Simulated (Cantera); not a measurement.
**Adiabatic ignition**

An adiabatic, constant-volume homogeneous reactor starts with CH4 : CO : O2 : N2 : H2O = 1 : 0.15 : 4.61 : 21.2 : 0.052 (molar parts), equivalence ratio 0.45, at 1800 K and 10.0 bar.

Computed with Cantera and GRI-Mech 3.0 (53 species, 325 reactions).

| t (s) | T (K) | P (bar) | x CH4 | x CO | x O2 | x NO | x H2O2 | x CH2O |
|---|---|---|---|---|---|---|---|---|
| 2.00e-6 | 1800 | 10.00 | 0.0369 | 0.00555 | 0.171 | 9.17e-12 | 1.12e-7 | 1.50e-5 |
| 5.70e-6 | 1801 | 10.0 | 0.0363 | 0.00557 | 0.170 | 7.27e-11 | 3.88e-7 | 0.000189 |
| 1.62e-5 | 2330 | 13.3 | 0.000282 | 0.0346 | 0.109 | 2.97e-6 | 1.21e-6 | 0.000136 |
| 4.62e-5 | 2715 | 15.1 | <1e-12 | 0.00349 | 0.0915 | 0.00102 | 8.87e-7 | 1.97e-11 |
| 0.000132 | 2709 | 15.1 | <1e-12 | 0.00344 | 0.0903 | 0.00358 | 8.73e-7 | 1.91e-11 |
| 0.000375 | 2698 | 15.0 | <1e-12 | 0.00333 | 0.0876 | 0.00904 | 8.43e-7 | 1.79e-11 |
| 0.00107 | 2683 | 14.9 | <1e-12 | 0.00319 | 0.0843 | 0.0161 | 8.04e-7 | 1.64e-11 |
| 0.00304 | 2676 | 14.9 | <1e-12 | 0.00313 | 0.0828 | 0.0190 | 7.88e-7 | 1.58e-11 |
| 0.00866 | 2676 | 14.9 | <1e-12 | 0.00313 | 0.0828 | 0.0191 | 7.87e-7 | 1.58e-11 |
| 0.0247 | 2676 | 14.9 | <1e-12 | 0.00313 | 0.0828 | 0.0191 | 7.87e-7 | 1.58e-11 |
| 0.0702 | 2676 | 14.9 | <1e-12 | 0.00313 | 0.0828 | 0.0191 | 7.87e-7 | 1.58e-11 |
| 0.200 | 2676 | 14.9 | <1e-12 | 0.00313 | 0.0828 | 0.0191 | 7.87e-7 | 1.58e-11 |
x: mole fraction; the columns are a selection and need not sum to one.

```yaml
time_of_steepest_temperature_rise: 16.0 µs
temperature at 0.200 s: 2676 K
equilibrium_temperature: 2676 K
x(CH4) at 0.200 s: <1e-12 (gas-phase equilibrium <1e-12)
x(CO) at 0.200 s: 0.00313 (gas-phase equilibrium 0.00313)
x(O2) at 0.200 s: 0.0828 (gas-phase equilibrium 0.0828)
```
